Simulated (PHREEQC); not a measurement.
PHREEQC input (ion-association model, phreeqc.dat):

```
SOLUTION 1
  temp 25
  units mmol/kgw
  pH 7 charge
  S(6) 2.4
  Na 6.1
  Cl 1.3
END
```

Output (species under 1e-08 mol/kgw left out):

```
Initial solution 1.

-----------------------------Solution composition------------------------------

	Elements           Molality       Moles

	Cl                1.300e-03   1.300e-03
	Na                6.100e-03   6.100e-03
	S(6)              2.400e-03   2.400e-03

----------------------------Description of solution----------------------------

                                       pH  =   7.027      Charge balance
                                       pe  =   4.000
    Specific Conductance (µS/cm,  25°C)  = 708
                        Density (g/cm³)  =   0.99741
                               Volume (L)  =   1.00302
                        Activity of water  =   1.000
                 Ionic strength (mol/kgw)  =   8.402e-03
                       Mass of water (kg)  =   1.000e+00
                 Total alkalinity (eq/kg)  =  -3.064e-18
                       Temperature (°C)  =  25.00
                  Electrical balance (eq)  =  -8.278e-13
 Percent error, 100*(Cat-|An|)/(Cat+|An|)  =  -0.00
                               Iterations  =   4
                                  Total H  = 1.110124e+02
                                  Total O  = 5.551582e+01

----------------------------Distribution of species----------------------------

                                               Log       Log       Log    mole V
   Species          Molality    Activity  Molality  Activity     Gamma  cm³/mol

   OH-             1.186e-07   1.076e-07    -6.926    -6.968    -0.042     -4.04
   H+              1.024e-07   9.404e-08    -6.990    -7.027    -0.037      0.00
   H2O             5.551e+01   9.998e-01     1.744    -0.000     0.000     18.07
Cl            1.300e-03
   Cl-             1.300e-03   1.180e-03    -2.886    -2.928    -0.042     18.13
Na            6.100e-03
   Na+             6.051e-03   5.507e-03    -2.218    -2.259    -0.041     -1.39
   NaSO4-          4.892e-05   4.459e-05    -4.311    -4.351    -0.040     14.25
S(6)          2.400e-03
   SO4-2           2.351e-03   1.616e-03    -2.629    -2.792    -0.163     14.74
   NaSO4-          4.892e-05   4.459e-05    -4.311    -4.351    -0.040     14.25
   HSO4-           1.626e-08   1.477e-08    -7.789    -7.830    -0.042     40.33

------------------------------Saturation indices-------------------------------

  Phase               SI** log IAP   log K(298 K,   1 atm)

  H2(g)           -22.10    -25.20   -3.10  H2
  H2O(g)           -1.50     -0.00    1.50  H2O
  Halite           -6.76     -5.19    1.57  NaCl
  O2(g)           -39.08    -41.97   -2.89  O2

**For a gas, SI = log10(fugacity). Fugacity = pressure * phi / 1 atm.
  For ideal gases, phi = 1.
```

No solid was allowed to form. Rows of some solids may be left out of the saturation table. The pe isn't typed and stays at its default of 4, so the indices of metals, sulfur and redox gases mean little.
